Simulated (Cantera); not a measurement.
A Cantera script and what it prints.

```python
import numpy as np
import cantera as ct

gas_names = """
    O2 CL2
""".split()
cond_names = """
    Mg(L) MgCL2(L) MgO(s)
""".split()


def load(file, names, dense=False):
    # The tables refer to 1 bar. Condensed volumes are neglected.
    table = {s.name: s for s in ct.Species.list_from_file(file)}
    out = []
    for n in names:
        d = dict(table[n].input_data)
        d["thermo"] = dict(d["thermo"], **{"reference-pressure": 1e5})
        if dense:
            d["equation-of-state"] = {"model": "constant-volume", "density": "1e6 g/cm^3"}
        out.append(ct.Species.from_dict(d))
    return out


species = {s.name: s for s in load("nasa_gas.yaml", gas_names) + load("nasa_condensed.yaml", cond_names)}
T = 1600
g = {n: (s.thermo.h(T) - T * s.thermo.s(T)) / (ct.gas_constant * T * np.log(10)) for n, s in species.items()}
valid = cond_names  # the entries whose range holds T


def stable(la, lb):
    # potentials (over RT ln 10) of the two non-metals from log10 p(O2) and log10 p(CL2) in bar
    mu = {}
    mu["O"] = (g["O2"] + la) / 2
    mu["Cl"] = (g["CL2"] + lb) / 2
    cost = {}
    for n in valid:
        c = species[n].composition
        cost[n] = (g[n] - sum(c.get(e, 0) * m for e, m in mu.items())) / c["Mg"]
    return min(cost, key=cost.get)


results = []
for lb in [0, -2.1, -4.2, -6.3, -8.4, -10.6, -12.7, -14.8, -16.9, -19]:
    row = [stable(la, lb) for la in [-20, -18.4, -16.8, -15.2, -13.5, -11.9, -10.3, -8.7, -7.1, -5.5, -3.8, -2.2, -0.6, 1]]
    results.append(row)
    print(f"{lb:6.1f}  " + " ".join(f"{valid.index(n):x}" for n in row))
print("key: " + ", ".join(f"{i:x} {n}" for i, n in enumerate(valid)))
```

Result:

```
   0.0  1 1 1 1 1 1 1 1 1 1 1 1 1 2
  -2.1  1 1 1 1 1 1 1 1 1 1 2 2 2 2
  -4.2  1 1 1 1 1 1 1 2 2 2 2 2 2 2
  -6.3  1 1 1 1 1 2 2 2 2 2 2 2 2 2
  -8.4  1 1 2 2 2 2 2 2 2 2 2 2 2 2
 -10.6  2 2 2 2 2 2 2 2 2 2 2 2 2 2
 -12.7  2 2 2 2 2 2 2 2 2 2 2 2 2 2
 -14.8  2 2 2 2 2 2 2 2 2 2 2 2 2 2
 -16.9  2 2 2 2 2 2 2 2 2 2 2 2 2 2
 -19.0  2 2 2 2 2 2 2 2 2 2 2 2 2 2
key: 0 Mg(L), 1 MgCL2(L), 2 MgO(s)
```

Source: NASA polynomial tables (part measured, part estimated), evaluated in Cantera. Not in the tables: oxide halides.
